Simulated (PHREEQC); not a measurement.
Part of a PHREEQC output (ion-association model, phreeqc.dat) (species under 1e-09 mol/kgw left out):

```
Initial solution 1.

-----------------------------Solution composition------------------------------

	Elements           Molality       Moles

	Cl                4.400e-05   4.400e-05
	F                 1.720e-01   1.720e-01
	Si                2.000e-03   2.000e-03
	Tma               4.700e-05   4.700e-05

----------------------------Description of solution----------------------------

                                       pH  =   1.903      Charge balance
                                       pe  =   4.000
    Specific Conductance (µS/cm,  45°C)  = 7147
                        Density (g/cm³)  =   0.99161
                               Volume (L)  =   1.01199
                        Activity of water  =   0.997
                 Ionic strength (mol/kgw)  =   1.605e-02
                       Mass of water (kg)  =   1.000e+00
                 Total alkalinity (eq/kg)  =  -1.720e-01
                       Temperature (°C)  =  45.00
                  Electrical balance (eq)  =  -1.761e-12
 Percent error, 100*(Cat-|An|)/(Cat+|An|)  =  -0.00
                               Iterations  =  19
                                  Total H  = 1.111765e+02
                                  Total O  = 5.550622e+01

----------------------------Distribution of species----------------------------

                                               Log       Log       Log    mole V
   Species          Molality    Activity  Molality  Activity     Gamma  cm³/mol

   H+              1.400e-02   1.252e-02    -1.854    -1.903    -0.049      0.00
   H2O             5.551e+01   9.971e-01     1.744    -0.001     0.000     18.19
Cl            4.400e-05
   Cl-             4.400e-05   3.851e-05    -4.357    -4.414    -0.058     18.38
F             1.720e-01
   HF              1.462e-01   1.467e-01    -0.835    -0.833     0.002     13.21
   F-              6.153e-03   5.378e-03    -2.211    -2.269    -0.058     -1.30
   HF2-            3.849e-03   3.376e-03    -2.415    -2.472    -0.057     22.69
   SiF6-2          2.000e-03   1.201e-03    -2.699    -2.921    -0.222     43.56
Si            2.000e-03
   SiF6-2          2.000e-03   1.201e-03    -2.699    -2.921    -0.222     43.56
Tma           4.700e-05
   Tma+            4.700e-05   4.118e-05    -4.328    -4.385    -0.057     (0)

------------------------------Saturation indices-------------------------------

  Phase               SI** log IAP   log K(318 K,   1 atm)

  Chalcedony       -7.79    -11.13   -3.33  SiO2
  H2(g)           -11.90    -15.04   -3.13  H2
  H2O(g)           -1.03     -0.00    1.03  H2O
  O2(g)           -53.25    -56.26   -3.01  O2
  Quartz           -7.42    -11.13   -3.70  SiO2
  SiO2(a)          -8.57    -11.13   -2.56  SiO2

**For a gas, SI = log10(fugacity). Fugacity = pressure * phi / 1 atm.
  For ideal gases, phi = 1.
```

Q: What share of the F does its main species hold, and what mean charge does dissolved F carry?

A: HF holds 85 % of the F; over all its species the charge per F is -0.08.

No solid was allowed to form. Species that the database lacks are ignored. (CH3)4N+ isn't in the database: it is added as a free cation with an ion size of 4 Å. Constants without temperature data keep their 25 °C values here. SiF6-2 is the database's only silicon fluoride. Rows of some solids may be left out of the saturation table. The pe isn't typed and stays at its default of 4, so the indices of metals, sulfur and redox gases mean little. The printed conductance leaves out ions that have no diffusion coefficient in the database. Solids whose constants lack an enthalpy keep their 25 °C log K in the table.
